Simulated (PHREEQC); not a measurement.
Dissolve 2.1 mol NaBr and 0.089 mol MgSO4 per kg of water at 20 °C. Closed to the air; pH follows from the charge balance.

Computed with PHREEQC (Pitzer model, pitzer.dat).

Problem. Give the saturation index SI = log(IAP/K) of Epsomite (MgSO4:7H2O), Brucite (Mg(OH)2), Thenardite (Na2SO4), Hexahydrite (MgSO4:6H2O), before anything precipitates. Which could form?

Solution. Epsomite -2.27; Brucite -5.85; Thenardite -1.90; Hexahydrite -2.57. All of them are undersaturated.
